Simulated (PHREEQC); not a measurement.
# Arsenic or selenium liquor: an equilibrium model

Solution (75 °C): 0.0043 mol/kgw H3AsO4, 0.012 mol/kgw NaHCO3 and 0.00041 mol/kgw CuSO4. Closed to the air; pH follows from the charge balance.

All values are PHREEQC results (ion-association model, wateq4f.dat), not measurements.

This is a speciation only: nothing precipitates in the calculation.

Task: What pH, ionic strength does the model give?

Result: pH 6.33; ionic strength 0.0136 mol/kgw.

Task: In which forms is Cu present?

Result: CuCO3 41 %, CuHCO3+ 28 %, Cu2(OH)2+2 15 %, Cu+2 14 %, Cu(OH)2 0.8 %, CuSO4 0.6 % of the Cu.

Examples of supersaturated solids here: Malachite, Cu(OH)2. Others may be too. Species that the database lacks are ignored. Constants without temperature data keep their 25 °C values here. The database has no arsenate complexes of Cu.
